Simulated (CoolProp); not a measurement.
A simple Rankine cycle with R1234yf: condensing at 310.15 K, boiler at 2.77 MPa, turbine inlet 362.8 K, turbine efficiency 0.9, pump efficiency 0.7, no recuperator. Each further row changes one setting.

The numbers come from the reference Helmholtz-energy equation of state, Lemmon 2022 in CoolProp.

```tsv
case	thermal efficiency (%)	net work (kJ/kg)	heat in (kJ/kg)	turbine exit temperature (K)	volume ratio over the turbine
as stated	8.9	14.0	156	316.6	3.66
turbine inlet 382.8 K	9.3	17.4	188	342.9	3.28
condensing temperature 302.15 K	10.4	17.4	168	309.8	4.59
boiler pressure 1.94 MPa	6.7	11.8	177	337.4	2.19
turbine efficiency 0.8	7.8	12.2	156	318.3	3.70
```
